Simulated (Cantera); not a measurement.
A closed system holds: 1 mol Ti(NMe₂)₄, 0.12 mol CH₄, at 1473.15 K and 1.50 mbar.

Method: chemical equilibrium by Gibbs-energy minimisation in Cantera with the NASA 1993 tables (ideal gas, pure condensed phases). Candidate condensed phases: C, C₆H₆, C₇H₈, C₈H₁₈, Ti, TiC, TiN; 93 gas species. The feed counts by its element totals alone. TiC: taken at fixed stoichiometry. The numbers say what is thermodynamically allowed, not how fast it happens.

Base state: H₂ 0.859, N₂ 0.140, H 0.000303, HCN 0.000303 (mole fractions); condensed: C(graphite) + TiC(s).

### Question
What changes in the equilibrium state with this change: temperature from 1473.15 K to 1725 K?

### Answer
```json
[
 {"species": "H₂", "before": "0.859", "after": "0.855"},
 {"species": "N₂", "before": "0.140", "after": "0.139"},
 {"species": "H", "before": "0.000303", "after": "0.00443"},
 {"species": "HCN", "before": "0.000303", "after": "0.00145"},
 {"species": "C₂H₂ (acetylene)", "before": "5.60e-6", "after": "7.87e-5"},
 {"species": "HNC", "before": "4.67e-6", "after": "4.60e-5"},
 {"species": "C(graphite), mol", "before": "7.12", "after": "7.10"},
 {"species": "TiC(s), mol", "before": "1.00", "after": "1.00"}
]
```
